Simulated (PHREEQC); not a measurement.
PHREEQC input (ion-association model, phreeqc.dat):

```
SOLUTION 1
  temp 65
  units mmol/kgw
  pH 7 charge
  Cl 78
  Ba 39
END
```

Output (species under 1e-12 mol/kgw left out):

```
Initial solution 1.

-----------------------------Solution composition------------------------------

	Elements           Molality       Moles

	Ba                3.900e-02   3.900e-02
	Cl                7.800e-02   7.800e-02

----------------------------Description of solution----------------------------

                                       pH  =   6.429      Charge balance
                                       pe  =   4.000
    Specific Conductance (µS/cm,  65°C)  = 16670
                        Density (g/cm³)  =   0.98752
                               Volume (L)  =   1.02086
                        Activity of water  =   0.998
                 Ionic strength (mol/kgw)  =   1.170e-01
                       Mass of water (kg)  =   1.000e+00
                 Total alkalinity (eq/kg)  =  -8.901e-18
                       Temperature (°C)  =  65.00
                  Electrical balance (eq)  =  -4.816e-14
 Percent error, 100*(Cat-|An|)/(Cat+|An|)  =  -0.00
                               Iterations  =   4
                                  Total H  = 1.110124e+02
                                  Total O  = 5.550622e+01

----------------------------Distribution of species----------------------------

                                               Log       Log       Log    mole V
   Species          Molality    Activity  Molality  Activity     Gamma  cm³/mol

   H+              4.610e-07   3.722e-07    -6.336    -6.429    -0.093      0.00
   OH-             4.595e-07   3.370e-07    -6.338    -6.472    -0.135     -3.53
   H2O             5.551e+01   9.980e-01     1.744    -0.001     0.000     18.37
Ba            3.900e-02
   Ba+2            3.900e-02   1.234e-02    -1.409    -1.909    -0.500    -10.44
   BaOH+           1.478e-09   1.121e-09    -8.830    -8.950    -0.120     (0)
Cl            7.800e-02
   Cl-             7.800e-02   5.765e-02    -1.108    -1.239    -0.131     18.33

------------------------------Saturation indices-------------------------------

  Phase               SI** log IAP   log K(338 K,   1 atm)

  H2(g)           -21.02    -24.16   -3.14  H2
  H2O(g)           -0.61     -0.00    0.61  H2O
  O2(g)           -29.60    -32.68   -3.08  O2

**For a gas, SI = log10(fugacity). Fugacity = pressure * phi / 1 atm.
  For ideal gases, phi = 1.
```

Precipitation was switched off in this run. Away from 25 °C the constants follow the database's enthalpies or fits; those with neither stay at their 25 °C values. Rows of some solids may be left out of the saturation table. The pe isn't typed and stays at its default of 4, so the indices of metals, sulfur and redox gases mean little. Solids whose constants lack an enthalpy keep their 25 °C log K in the table.
